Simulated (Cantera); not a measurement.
Predominance diagram of Ti at 1225 K against the partial pressures of O2 and CO (log10, bar). Standard-state values (1 bar) from the NASA 1993 polynomials, evaluated with Cantera. Candidates: Ti(β), TiC(s), TiO(s), TiO2(rutile), Ti2O3(s), Ti3O5(s), Ti4O7(s). Only these pure phases compete in this equilibrium. TiC, TiO: taken at fixed stoichiometry. Not in the tables: Magnéli phases beyond Ti4O7, TiC-TiO solid solutions.

```
log p(CO) \ log p(O2)
        columns: -35, -33.5, -32, -30.4, -28.9, -27.4, -25.9, -24.3, -22.8, -21.3, -19.8, -18.3, -16.7, -15.2, -13.7, -12.2, -10.7, -9.1, -7.6, -6.1, -4.6, -3, -1.5, 0
      0  A A A A A A A A A A A B B B B A A A A A A A A A
   -1.1  A A A A A A A A A A B B B B B B A A A A A A A A
   -2.2  A A A A A A A A C D B B B B B B B B A A A A A A
   -3.2  A A A A A A A E C D B B B B B B B B B A A A A A
   -4.3  A A A A A A F E C D B B B B B B B B B B B A A A
   -5.4  A A A A F F E E C D B B B B B B B B B B B B A A
   -6.5  A A A F F F E E C D B B B B B B B B B B B B B A
   -7.6  A F F F F E E E C D B B B B B B B B B B B B B B
   -8.7  F F F F G E E E C D B B B B B B B B B B B B B B
   -9.8  F F F F G E E E C D B B B B B B B B B B B B B B
  -10.8  F F F G G E E E C D B B B B B B B B B B B B B B
  -11.9  F F G G G E E E C D B B B B B B B B B B B B B B
    -13  F F G G G E E E C D B B B B B B B B B B B B B B
```

A: out of reach (another gas would pass 10 bar, or a non-metal would condense); B: TiO2(rutile); C: Ti3O5(s); D: Ti4O7(s); E: Ti2O3(s); F: TiC(s); G: TiO(s).
